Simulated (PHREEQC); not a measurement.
PHREEQC input (ion-association model, phreeqc.dat):

```
SOLUTION 1
  temp 25
  units mmol/kgw
  pH 7 charge
  S(-2) 7.7
END
```

Output (species under 1e-10 mol/kgw left out):

```
Initial solution 1.

-----------------------------Solution composition------------------------------

	Elements           Molality       Moles

	S(-2)             7.700e-03   7.700e-03

----------------------------Description of solution----------------------------

                                       pH  =   4.528      Charge balance
                                       pe  =   4.000
    Specific Conductance (µS/cm,  25°C)  = 12
                        Density (g/cm³)  =   0.99702
                               Volume (L)  =   1.00325
                        Activity of water  =   1.000
                 Ionic strength (mol/kgw)  =   2.981e-05
                       Mass of water (kg)  =   1.000e+00
                 Total alkalinity (eq/kg)  =   6.815e-17
                       Temperature (°C)  =  25.00
                  Electrical balance (eq)  =  -6.815e-17
 Percent error, 100*(Cat-|An|)/(Cat+|An|)  =  -0.00
                               Iterations  =   8
                                  Total H  = 1.110278e+02
                                  Total O  = 5.550622e+01

----------------------------Distribution of species----------------------------

                                               Log       Log       Log    mole V
   Species          Molality    Activity  Molality  Activity     Gamma  cm³/mol

   H+              2.981e-05   2.962e-05    -4.526    -4.528    -0.003      0.00
   OH-             3.439e-10   3.417e-10    -9.464    -9.466    -0.003     -4.13
   H2O             5.551e+01   9.999e-01     1.744    -0.000     0.000     18.07
S(-2)         7.700e-03
   H2S             7.670e-03   7.670e-03    -2.115    -2.115     0.000     37.16
   HS-             2.981e-05   2.962e-05    -4.526    -4.528    -0.003     20.58

------------------------------Saturation indices-------------------------------

  Phase               SI** log IAP   log K(298 K,   1 atm)

  H2(g)           -17.11    -20.21   -3.10  H2
  H2O(g)           -1.50     -0.00    1.50  H2O
  H2S(g)           -1.06     -9.06   -7.99  H2S
  O2(g)           -49.07    -51.97   -2.89  O2
  Sulfur           10.06     14.94    4.88  S

**For a gas, SI = log10(fugacity). Fugacity = pressure * phi / 1 atm.
  For ideal gases, phi = 1.
```

No solid was allowed to form. Complexes and solids missing from the database can't appear. Rows of some solids may be left out of the saturation table. The pe isn't typed and stays at its default of 4, so the indices of metals, sulfur and redox gases mean little.
